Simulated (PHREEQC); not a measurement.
PHREEQC input (ion-association model, wateq4f.dat):

```
SOLUTION 1
  temp 20
  units mol/kgw
  pH 7 charge
  Cl 0.161068
  Fe(3) 0.034
  Cu(2) 3.4e-05
END
```

Output (species under 1e-10 mol/kgw left out):

```
Initial solution 1.

-----------------------------Solution composition------------------------------

	Elements           Molality       Moles

	Cl                1.611e-01   1.611e-01
	Cu(2)             3.400e-05   3.400e-05
	Fe(3)             3.400e-02   3.400e-02

----------------------------Description of solution----------------------------

                                       pH  =   1.320      Charge balance
                                       pe  =   4.000
                        Activity of water  =   0.996
                 Ionic strength (mol/kgw)  =   1.979e-01
                       Mass of water (kg)  =   1.000e+00
                 Total alkalinity (eq/kg)  =  -1.270e-01
                       Temperature (°C)  =  20.00
                  Electrical balance (eq)  =   4.425e-15
 Percent error, 100*(Cat-|An|)/(Cat+|An|)  =   0.00
                               Iterations  =  12
                                  Total H  = 1.110732e+02
                                  Total O  = 5.550708e+01

----------------------------Distribution of species----------------------------

                                               Log       Log       Log    mole V
   Species          Molality    Activity  Molality  Activity     Gamma  cm³/mol

   H+              5.986e-02   4.784e-02    -1.223    -1.320    -0.097      0.00
   H2O             5.551e+01   9.960e-01     1.744    -0.002     0.000     18.05
Cl            1.611e-01
   Cl-             1.386e-01   9.904e-02    -0.858    -1.004    -0.146     (0)
   FeCl+2          1.577e-02   4.758e-03    -1.802    -2.323    -0.521     (0)
   FeCl2+          3.303e-03   2.473e-03    -2.481    -2.607    -0.126     (0)
   FeCl3           2.340e-05   2.449e-05    -4.631    -4.611     0.020     (0)
   CuCl+           2.953e-06   2.129e-06    -5.530    -5.672    -0.142     (0)
   CuCl2           1.024e-07   1.072e-07    -6.990    -6.970     0.020     (0)
Cu(2)         3.400e-05
   Cu+2            3.094e-05   1.025e-05    -4.509    -4.989    -0.480     (0)
   CuCl+           2.953e-06   2.129e-06    -5.530    -5.672    -0.142     (0)
   CuCl2           1.024e-07   1.072e-07    -6.990    -6.970     0.020     (0)
Fe(3)         3.400e-02
   FeCl+2          1.577e-02   4.758e-03    -1.802    -2.323    -0.521     (0)
   Fe+3            1.404e-02   1.869e-03    -1.853    -2.728    -0.876     (0)
   FeCl2+          3.303e-03   2.473e-03    -2.481    -2.607    -0.126     (0)
   FeOH+2          6.175e-04   1.862e-04    -3.209    -3.730    -0.521     (0)
   Fe2(OH)2+4      1.182e-04   1.152e-06    -3.928    -5.939    -2.011     (0)
   FeCl3           2.340e-05   2.449e-05    -4.631    -4.611     0.020     (0)
   Fe(OH)2+        1.415e-06   1.059e-06    -5.849    -5.975    -0.126     (0)
   Fe3(OH)4+5      5.652e-07   4.074e-10    -6.248    -9.390    -3.142     (0)

------------------------------Saturation indices-------------------------------

  Phase               SI** log IAP   log K(293 K,   1 atm)

  Atacamite       -14.60     -7.03    7.57  Cu2(OH)3Cl
  Cu(OH)2         -11.18     -2.35    8.83  Cu(OH)2
  Fe(OH)2.7Cl.3     3.57      0.53   -3.04  Fe(OH)2.7Cl0.3
  Fe(OH)3(a)       -3.66      1.23    4.89  Fe(OH)3
  Goethite          2.05      1.23   -0.82  FeOOH
  H2(g)           -10.64    -13.77   -3.13  H2
  H2O(g)           -1.64     -0.00    1.64  H2O
  Hematite          6.08      2.46   -3.62  Fe2O3
  Maghemite        -3.93      2.46    6.39  Fe2O3
  Melanothallite  -10.88     -7.00    3.88  CuCl2
  O2(g)           -63.63    -66.49   -2.85  O2
  Tenorite        -10.16     -2.35    7.81  CuO

**For a gas, SI = log10(fugacity). Fugacity = pressure * phi / 1 atm.
  For ideal gases, phi = 1.
```

Precipitation was switched off in this run. The solution is supersaturated, for example in Hematite (slow to form), Goethite (slow to form), so a real one may precipitate; this is no full list. Rows of some solids may be left out of the saturation table. The pe isn't typed and stays at its default of 4, so the indices of metals, sulfur and redox gases mean little.
